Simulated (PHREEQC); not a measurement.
Part of a PHREEQC output (ion-association model, wateq4f.dat) (species under 1e-09 mol/kgw left out):

```
Initial solution 1.

-----------------------------Solution composition------------------------------

	Elements           Molality       Moles

	C(4)              2.700e-02   2.700e-02
	Cs                5.400e-02   5.400e-02

----------------------------Description of solution----------------------------

                                       pH  =  11.167      Charge balance
                                       pe  =   4.000
                        Activity of water  =   0.999
                 Ionic strength (mol/kgw)  =   7.912e-02
                       Mass of water (kg)  =   1.000e+00
                 Total alkalinity (eq/kg)  =   5.400e-02
                       Total CO2 (mol/kg)  =   2.700e-02
                       Temperature (°C)  =  25.00
                  Electrical balance (eq)  =  -3.156e-10
 Percent error, 100*(Cat-|An|)/(Cat+|An|)  =  -0.00
                               Iterations  =   8
                                  Total H  = 1.110162e+02
                                  Total O  = 5.558910e+01

----------------------------Distribution of species----------------------------

                                               Log       Log       Log    mole V
   Species          Molality    Activity  Molality  Activity     Gamma  cm³/mol

   OH-             1.884e-03   1.468e-03    -2.725    -2.833    -0.108     (0)
   H2O             5.551e+01   9.986e-01     1.744    -0.001     0.000     18.07
C(4)          2.700e-02
   CO3-2           2.512e-02   1.040e-02    -1.600    -1.983    -0.383     (0)
   HCO3-           1.884e-03   1.511e-03    -2.725    -2.821    -0.096     (0)
   CO2             2.276e-08   2.317e-08    -7.643    -7.635     0.008     (0)
Cs            5.400e-02
   Cs+             5.400e-02   4.291e-02    -1.268    -1.367    -0.100     (0)

------------------------------Saturation indices-------------------------------

  Phase               SI** log IAP   log K(298 K,   1 atm)

  CO2(g)           -6.17     -7.63   -1.47  CO2
  H2(g)           -30.33    -33.48   -3.15  H2
  H2O(g)           -1.51     -0.00    1.51  H2O
  O2(g)           -22.52    -25.41   -2.89  O2

**For a gas, SI = log10(fugacity). Fugacity = pressure * phi / 1 atm.
  For ideal gases, phi = 1.
```

**Question.** What share of the C does its main species hold, and what mean charge does dissolved C carry?

**Answer.** CO3-2 holds 93 % of the C; over all its species the charge per C is -1.93.

This is a speciation only: nothing precipitates in the calculation. Rows of some solids may be left out of the saturation table. The pe isn't typed and stays at its default of 4, so the indices of metals, sulfur and redox gases mean little.
